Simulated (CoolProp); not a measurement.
A single-stage vapour-compression cycle with the fluid: evaporating at 279.15 K (dew point), condensing at 301.15 K (bubble point), superheat 2 K, subcooling 2 K, compressor efficiency 0.75, no pressure losses. The same conditions are run with several fluids, on thermodynamics alone (safety and materials aside).

Computed with CoolProp (reference Helmholtz-energy equation of state of each fluid (R1224YDZ: Akasaka 2023; acetone: Lemmon 2006; isobutene: Lemmon 2005; R227EA: Lemmon 2016; vinyl chloride: Thol 2022; R143a: Lemmon and Jacobsen 2000)).

| fluid | cooling COP | pressure ratio | discharge temperature (K) | refrigerating effect (kJ/kg) | volumetric capacity (kJ/m³) |
|---|---|---|---|---|---|
| R1224YDZ | 8.86 | 2.30 | 306.5 | 153 | 716 |
| acetone | 9.06 | 2.75 | 325.5 | 513 | (withheld) |
| isobutene | 8.84 | 2.03 | 308.5 | 335 | 1400 |
| R227EA | (withheld) | 2.05 | 301.2 | 100 | (withheld) |
| vinyl chloride | 8.91 | 2.01 | 324.4 | 310 | (withheld) |
| R143a | 8.22 | 1.83 | 310.1 | 152 | 4930 |

Problem. Some entries are withheld; supply them.

Solution. 
- acetone, volumetric capacity (kJ/m³): 164
- R227EA, cooling COP: 8.42
- R227EA, volumetric capacity (kJ/m³): 1940
- vinyl chloride, volumetric capacity (kJ/m³): 1870

The compression ends wet for: R227EA.
